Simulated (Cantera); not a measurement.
Standard-state values (1 bar) from the NASA 1993 polynomials, evaluated with Cantera. Values are per mole of reaction as written; species without (g) are pure solids or liquids, kept so even where they would boil at 1 bar.

Q: Between 1700 and 1900 K, where is each reaction favourable under standard conditions?
- 4 SiCl2(g) + 4 NO2(g) → 8 Cl(g) + 2 Si2N2O + 3 O2(g)

A: 
- 4 SiCl2(g) + 4 NO2(g) → 8 Cl(g) + 2 Si2N2O + 3 O2(g): ΔG° is -405 kJ at 1700 K and -421 kJ at 1900 K; it stays negative (K > 1). ΔH° is -260 kJ and ΔS° 85 J/K at 1900 K.
